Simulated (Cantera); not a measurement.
Predominance diagram of Cr at 1402 °C against the partial pressures of O2 and N2 (log10, bar). Cantera with NASA thermochemical tables; ideal gases at 1 bar, condensed phases pure. Candidates: Cr(s), CrN(s), Cr2N(s), Cr2O3(s). Only these pure phases compete in this equilibrium. 

### Question
Which phase is stable at these pairs, and which metal-bearing vapour leads over it? (1, -5.2); (-10.6, -3.5); (-7.1, 0); (-5.3, -6.4); (-9.7, -1.2); (-15.1, 0); (-5.3, -0.6)

### Answer
| log p(O2) | log p(N2) | phase | chief vapour | log p (bar) |
|---|---|---|---|---|
| 1 | -5.2 | Cr2O3(s) | CrO3 | -4.7 |
| -10.6 | -3.5 | Cr2O3(s) | Cr | -7.8 |
| -7.1 | 0 | Cr2O3(s) | CrO2 | -8.7 |
| -5.3 | -6.4 | Cr2O3(s) | CrO2 | -8.2 |
| -9.7 | -1.2 | Cr2O3(s) | Cr | -8.5 |
| -15.1 | 0 | Cr2N(s) | Cr | -5.0 |
| -5.3 | -0.6 | Cr2O3(s) | CrO2 | -8.2 |
